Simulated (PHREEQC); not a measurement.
Solution A (1.4 mmol/kgw CsOH, 0.0025 mmol/kgw H4SiO4 and 0.43 mmol/kgw K2CO3) is mixed with solution B (0.0039 mol/kgw NaH2PO4 and 0.012 mol/kgw HCl) at 20 °C; shares are by mass of water, 1 kg in all. Oxygen alone is held at its pressure in air (log pO2 = -0.68). The system is closed to CO2. Only these solids could form: Quartz, Halite, Nahcolite, Natron.

Model: ion-association model, wateq4f.dat, run in PHREEQC.

Predict pH at share of solution B = 0, 0.1, 0.4, 0.8, 1.


| share of solution B | pH |
|---|---|
| 0 | 11.30 |
| 0.1 | 9.38 |
| 0.4 | 2.55 |
| 0.8 | 2.15 |
| 1 | 2.05 |

H3PO4, which wateq4f.dat lacks, is added to it with the constant of phreeqc.dat.
